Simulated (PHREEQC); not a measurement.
Part of a PHREEQC output (ion-association model, wateq4f.dat) (species under 1e-09 mol/kgw left out):

```
Initial solution 1.

-----------------------------Solution composition------------------------------

	Elements           Molality       Moles

	Cl                8.643e-02   8.643e-02
	Fe(3)             2.000e-03   2.000e-03
	Na                2.300e-04   2.300e-04
	Zn                1.600e-03   1.600e-03

----------------------------Description of solution----------------------------

                                       pH  =   1.194      Charge balance
                                       pe  =   4.000
                        Activity of water  =   0.997
                 Ionic strength (mol/kgw)  =   9.033e-02
                       Mass of water (kg)  =   1.000e+00
                 Total alkalinity (eq/kg)  =  -8.100e-02
                       Temperature (°C)  =  25.00
                  Electrical balance (eq)  =  -2.058e-17
 Percent error, 100*(Cat-|An|)/(Cat+|An|)  =  -0.00
                               Iterations  =  16
                                  Total H  = 1.110895e+02
                                  Total O  = 5.550626e+01

----------------------------Distribution of species----------------------------

                                               Log       Log       Log    mole V
   Species          Molality    Activity  Molality  Activity     Gamma  cm³/mol

   H+              7.705e-02   6.391e-02    -1.113    -1.194    -0.081      0.00
   H2O             5.551e+01   9.972e-01     1.744    -0.001     0.000     18.07
Cl            8.643e-02
   Cl-             8.513e-02   6.569e-02    -1.070    -1.182    -0.113     (0)
   FeCl+2          8.887e-04   3.453e-04    -3.051    -3.462    -0.411     (0)
   ZnCl+           1.366e-04   1.060e-04    -3.865    -3.975    -0.110     (0)
   FeCl2+          1.288e-04   1.013e-04    -3.890    -3.994    -0.104     (0)
   ZnCl2           7.144e-06   7.294e-06    -5.146    -5.137     0.009     (0)
   ZnCl3-          6.924e-07   5.376e-07    -6.160    -6.270    -0.110     (0)
   FeCl3           6.520e-07   6.657e-07    -6.186    -6.177     0.009     (0)
   ZnCl4-2         4.555e-08   1.770e-08    -7.341    -7.752    -0.411     (0)
Fe(3)         2.000e-03
   Fe+3            9.359e-04   1.741e-04    -3.029    -3.759    -0.730     (0)
   FeCl+2          8.887e-04   3.453e-04    -3.051    -3.462    -0.411     (0)
   FeCl2+          1.288e-04   1.013e-04    -3.890    -3.994    -0.104     (0)
   FeOH+2          4.513e-05   1.754e-05    -4.346    -4.756    -0.411     (0)
   FeCl3           6.520e-07   6.657e-07    -6.186    -6.177     0.009     (0)
   Fe2(OH)2+4      3.824e-07   8.276e-09    -6.417    -8.082    -1.665     (0)
   Fe(OH)2+        1.140e-07   9.060e-08    -6.943    -7.043    -0.100     (0)
Na            2.300e-04
   Na+             2.300e-04   1.814e-04    -3.638    -3.741    -0.103     (0)
Zn            1.600e-03
   Zn+2            1.456e-03   5.997e-04    -2.837    -3.222    -0.385     (0)
   ZnCl+           1.366e-04   1.060e-04    -3.865    -3.975    -0.110     (0)
   ZnCl2           7.144e-06   7.294e-06    -5.146    -5.137     0.009     (0)
   ZnCl3-          6.924e-07   5.376e-07    -6.160    -6.270    -0.110     (0)
   ZnCl4-2         4.555e-08   1.770e-08    -7.341    -7.752    -0.411     (0)

------------------------------Saturation indices-------------------------------

  Phase               SI** log IAP   log K(298 K,   1 atm)

  Fe(OH)2.7Cl.3     2.15     -0.89   -3.04  Fe(OH)2.7Cl0.3
  Fe(OH)3(a)       -5.07     -0.18    4.89  Fe(OH)3
  Goethite          0.82     -0.18   -1.00  FeOOH
  H2(g)           -10.39    -13.54   -3.15  H2
  H2O(g)           -1.51     -0.00    1.51  H2O
  Halite           -6.51     -4.92    1.58  NaCl
  Hematite          3.65     -0.36   -4.01  Fe2O3
  Maghemite        -6.74     -0.36    6.39  Fe2O3
  O2(g)           -62.41    -65.30   -2.89  O2
  Zincite(c)      -11.97     -0.83   11.14  ZnO
  Zn(OH)2-a       -13.29     -0.84   12.45  Zn(OH)2
  Zn(OH)2-b       -12.59     -0.84   11.75  Zn(OH)2
  Zn(OH)2-c       -13.04     -0.84   12.20  Zn(OH)2
  Zn(OH)2-e       -12.34     -0.84   11.50  Zn(OH)2
  Zn(OH)2-g       -12.55     -0.84   11.71  Zn(OH)2
  Zn2(OH)3Cl      -19.25     -4.05   15.20  Zn2(OH)3Cl
  Zn5(OH)8Cl2     -47.43     -8.93   38.50  Zn5(OH)8Cl2
  ZnCl2           -12.62     -5.59    7.03  ZnCl2
  ZnMetal         -36.98    -11.22   25.76  Zn
  ZnO(a)          -12.14     -0.83   11.31  ZnO

**For a gas, SI = log10(fugacity). Fugacity = pressure * phi / 1 atm.
  For ideal gases, phi = 1.
```

Q: What share of the Fe does its main species hold, and what mean charge does dissolved Fe carry?

A: Fe+3 holds 47 % of the Fe; over all its species the charge per Fe is 2.40.

Precipitation was switched off in this run. Saturation is exceeded, for instance for Hematite (slow to form), Goethite (slow to form); the values hold only as long as no solid forms. Rows of some solids may be left out of the saturation table. The pe isn't typed and stays at its default of 4, so the indices of metals, sulfur and redox gases mean little.
